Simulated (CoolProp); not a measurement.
The fluid at 293.15 K and 0.546 MPa is compressed adiabatically to 2.15 MPa with isentropic efficiency 0.85. The same conditions are run with several fluids, on thermodynamics alone (safety and materials aside).

Model: reference Helmholtz-energy equation of state of each fluid (dry air: Lemmon 2000; R407C: Lemmon 2003; oxygen: Schmidt 1985; CHF3 (R23): Penoncello 2003; nitrous oxide: Lemmon 2006), in CoolProp. Blends and air are pseudo-pure fits.

Problem. Rank dry air, R407C, oxygen, CHF3 (R23), nitrous oxide by work (kJ/kg), highest first.

Solution. dry air (166), oxygen (150), nitrous oxide (99.8), CHF3 (R23) (59.2), R407C (42.7)

| fluid | final temperature (K) | final density (kg/m³) |
|---|---|---|
| dry air | 457.9 | 16.3 |
| R407C | 359.3 | 77.0 |
| oxygen | 454.0 | 18.2 |
| CHF3 (R23) | 377.6 | 51.7 |
| nitrous oxide | 407.5 | 29.1 |

Above 300 K oxygen's equation is extrapolated.
